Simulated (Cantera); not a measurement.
A closed system holds: 1 mol CHF3, 0.21 mol CH4, at 75.0 Torr.

Equilibrium computed with Cantera from the NASA thermochemical tables; the gas is ideal and each condensed phase is pure. Candidate condensed phases: C, C6H6, C7H8, C8H18; 95 gas species. Rates play no part. All values below are at 3002 °C.

Base state: HF 0.551, F 0.296, CF 0.0576, C3 0.0453, H 0.0213, CF2 0.0153, C 0.00556, C2 0.00486 (mole fractions); condensed: C(graphite).

Question: What changes in the equilibrium state with this change: 0.46 mol Cl2 added?

Answer: 
```json
[
 {"species": "HF", "before": "0.551", "after": "0.410"},
 {"species": "F", "before": "0.296", "after": "0.237"},
 {"species": "Cl", "before": "0", "after": "0.213"},
 {"species": "CF2", "before": "0.0153", "after": "0.00975"},
 {"species": "CF", "before": "0.0576", "after": "0.0460"},
 {"species": "H", "before": "0.0213", "after": "0.0199"},
 {"species": "C3", "before": "0.0453", "after": "0.0453"},
 {"species": "HCl", "before": "0", "after": "0.00538"},
 {"species": "CCl", "before": "0", "after": "4.98e-5"},
 {"species": "ClF", "before": "0", "after": "3.50e-5"},
 {"species": "C(graphite), mol", "before": "0.453", "after": "0.289"}
]
```
The tables' values for CCl are old estimates; treat these amounts as uncertain.
